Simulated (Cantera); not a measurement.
Standard-state values (1 bar) from the NASA 1993 polynomials, evaluated with Cantera. Values are per mole of reaction as written; species without (g) are pure solids or liquids, kept so even where they would boil at 1 bar. TiC: taken at fixed stoichiometry.

3 CH₄(g) + 2 TiCl₂ = 2 TiC + CCl₄(g) + 12 H(g)

```tsv
T (K)	ΔH° (kJ)	ΔS° (J/K)	ΔG° (kJ)	log10 K
475	3433.8	1072.7	2924.2	-321.56
575	3447.9	1099.7	2815.6	-255.77
675	…	…	…	…
775	…	…	…	…
875	3480.5	1146.1	2477.7	-147.91
975	3488.1	1154.3	2362.6	-126.57
1075	3494.1	1160.2	2246.9	-109.18
```

Question: What belongs in the gaps?

Answer: 
- 675, ΔH° (kJ): 3460.4
- 675, ΔS° (J/K): 1119.8
- 675, ΔG° (kJ): 2704.5
- 675, log10 K: -209.28
- 775, ΔH° (kJ): 3471.3
- 775, ΔS° (J/K): 1134.9
- 775, ΔG° (kJ): 2591.8
- 775, log10 K: -174.68
